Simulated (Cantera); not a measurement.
Standard-state values (1 bar) from the NASA 1993 polynomials, evaluated with Cantera. Values are per mole of reaction as written; species without (g) are pure solids or liquids, kept so even where they would boil at 1 bar.

Question: Between 300 and 1300 K, where is each reaction favourable under standard conditions?
- 2 N(g) + 3 SrF2 ⇌ 3 Sr + 2 NF3(g)

Answer: 
- 2 N(g) + 3 SrF2 ⇌ 3 Sr + 2 NF3(g): ΔG° is 2404 kJ at 300 K and 2309 kJ at 1300 K; it stays positive (K < 1). ΔH° is 2420 kJ and ΔS° 85 J/K at 1300 K.
